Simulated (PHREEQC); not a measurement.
Make-up at 25 °C: 0.0019 mol Ba(OH)2, 0.00012 mol Sr(OH)2, 0.011 mol ZnCl2, 0.0002 mol H2SO4 and 0.0082 mol HBr per kg of water. Closed to the air; pH follows from the charge balance.

The numbers come from PHREEQC with the ion-association model, phreeqc.dat.

**Question.** Give the saturation index SI = log(IAP/K) of Celestite (SrSO4), Barite (BaSO4), before anything precipitates. Which could form?

**Answer.** Celestite -1.89; Barite +2.47. Supersaturated: Barite. (pH 2.41.)
